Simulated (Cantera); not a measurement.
Standard-state values (1 bar) from the NASA 1993 polynomials, evaluated with Cantera. Values are per mole of reaction as written; species without (g) are pure solids or liquids, kept so even where they would boil at 1 bar.

Question: Between 998 and 1698 K, where is each reaction favourable under standard conditions?
- 3 Nb2O5 ⇌ 6 NbO2 + O3(g)
- 5 N2O(g) + 2 Nb ⇌ Nb2O5 + 5 N2(g)

Answer: 
- 3 Nb2O5 ⇌ 6 NbO2 + O3(g): ΔG° is 919 kJ at 998 K and 787 kJ at 1698 K; it stays positive (K < 1). ΔH° is 1119 kJ and ΔS° 195 J/K at 1698 K.
- 5 N2O(g) + 2 Nb ⇌ Nb2O5 + 5 N2(g): ΔG° is -2242 kJ at 998 K and -2205 kJ at 1698 K; it stays negative (K > 1). ΔH° is -2294 kJ and ΔS° -53 J/K at 1698 K.
